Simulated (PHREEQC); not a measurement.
PHREEQC input (ion-association model, wateq4f.dat):

```
SOLUTION 1
  temp 25
  units mmol/kgw
  pH 7 charge
  S(6) 3.046
  Al 0.072
  Fe(3) 0.092
END
```

Output (species under 1e-08 mol/kgw left out):

```
Initial solution 1.

-----------------------------Solution composition------------------------------

	Elements           Molality       Moles

	Al                7.200e-05   7.200e-05
	Fe(3)             9.200e-05   9.200e-05
	S(6)              3.046e-03   3.046e-03

----------------------------Description of solution----------------------------

                                       pH  =   2.347      Charge balance
                                       pe  =   4.000
                        Activity of water  =   1.000
                 Ionic strength (mol/kgw)  =   7.372e-03
                       Mass of water (kg)  =   1.000e+00
                 Total alkalinity (eq/kg)  =  -5.784e-03
                       Temperature (°C)  =  25.00
                  Electrical balance (eq)  =   3.616e-13
 Percent error, 100*(Cat-|An|)/(Cat+|An|)  =   0.00
                               Iterations  =  12
                                  Total H  = 1.110181e+02
                                  Total O  = 5.551841e+01

----------------------------Distribution of species----------------------------

                                               Log       Log       Log    mole V
   Species          Molality    Activity  Molality  Activity     Gamma  cm³/mol

   H+              4.876e-03   4.499e-03    -2.312    -2.347    -0.035      0.00
   H2O             5.551e+01   9.999e-01     1.744    -0.000     0.000     18.07
Al            7.200e-05
   AlSO4+          5.003e-05   4.575e-05    -4.301    -4.340    -0.039     (0)
   Al+3            1.949e-05   9.452e-06    -4.710    -5.024    -0.314     (0)
   Al(SO4)2-       2.422e-06   2.214e-06    -5.616    -5.655    -0.039     (0)
   AlOH+2          2.961e-08   2.087e-08    -7.529    -7.681    -0.152     (0)
   AlHSO4+2        2.619e-08   1.825e-08    -7.582    -7.739    -0.157     (0)
Fe(3)         9.200e-05
   FeSO4+          7.189e-05   6.581e-05    -4.143    -4.182    -0.038     (0)
   Fe+3            8.087e-06   3.921e-06    -5.092    -5.407    -0.314     (0)
   FeOH+2          8.013e-06   5.627e-06    -5.096    -5.250    -0.154     (0)
   Fe(SO4)2-       2.412e-06   2.204e-06    -5.618    -5.657    -0.039     (0)
   FeHSO4+2        1.138e-06   7.928e-07    -5.944    -6.101    -0.157     (0)
   Fe(OH)2+        4.520e-07   4.141e-07    -6.345    -6.383    -0.038     (0)
S(6)          3.046e-03
   SO4-2           2.181e-03   1.531e-03    -2.661    -2.815    -0.154     (0)
   HSO4-           7.322e-04   6.695e-04    -3.135    -3.174    -0.039     (0)
   FeSO4+          7.189e-05   6.581e-05    -4.143    -4.182    -0.038     (0)
   AlSO4+          5.003e-05   4.575e-05    -4.301    -4.340    -0.039     (0)
   Al(SO4)2-       2.422e-06   2.214e-06    -5.616    -5.655    -0.039     (0)
   Fe(SO4)2-       2.412e-06   2.204e-06    -5.618    -5.657    -0.039     (0)
   FeHSO4+2        1.138e-06   7.928e-07    -5.944    -6.101    -0.157     (0)
   AlHSO4+2        2.619e-08   1.825e-08    -7.582    -7.739    -0.157     (0)

------------------------------Saturation indices-------------------------------

  Phase               SI** log IAP   log K(298 K,   1 atm)

  Al(OH)3(a)       -8.78      2.02   10.80  Al(OH)3
  Basaluminite    -22.14      0.56   22.70  Al4(OH)10SO4
  Boehmite         -6.57      2.02    8.58  AlOOH
  Diaspore         -4.86      2.02    6.88  AlOOH
  Fe(OH)3(a)       -3.26      1.63    4.89  Fe(OH)3
  Gibbsite         -6.09      2.02    8.11  Al(OH)3
  Goethite          2.63      1.63   -1.00  FeOOH
  H2(g)           -12.69    -15.84   -3.15  H2
  H2O(g)           -1.51     -0.00    1.51  H2O
  Hematite          7.28      3.27   -4.01  Fe2O3
  JarositeH        -4.73    -10.12   -5.39  (H3O)Fe3(SO4)2(OH)6
  Jurbanite        -2.26     -5.49   -3.23  AlOHSO4
  Maghemite        -3.12      3.27    6.39  Fe2O3
  O2(g)           -57.80    -60.69   -2.89  O2

**For a gas, SI = log10(fugacity). Fugacity = pressure * phi / 1 atm.
  For ideal gases, phi = 1.
```

No solid was allowed to form. The solution is supersaturated, for example in Hematite (slow to form), Goethite (slow to form), so a real one may precipitate; this is no full list. Complexes and solids missing from the database can't appear. Rows of some solids may be left out of the saturation table. The pe isn't typed and stays at its default of 4, so the indices of metals, sulfur and redox gases mean little.
